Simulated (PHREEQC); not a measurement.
**Polishing slurry liquid (model solution)**

A solution holds 0.12 mol H2SO4, 0.016 mol Fe(NO3)3 and 0.00011 mol CuSO4 per kg of water, at 25 °C. Closed to the air; pH follows from the charge balance.

Equilibrium calculation in PHREEQC: ion-association model, phreeqc.dat.

Give the saturation index SI = log(IAP/K) of Hematite (Fe2O3), Goethite (FeOOH), before anything precipitates. Which could form?

Hematite +1.55; Goethite -0.23. Supersaturated: Hematite. (pH 0.93.)
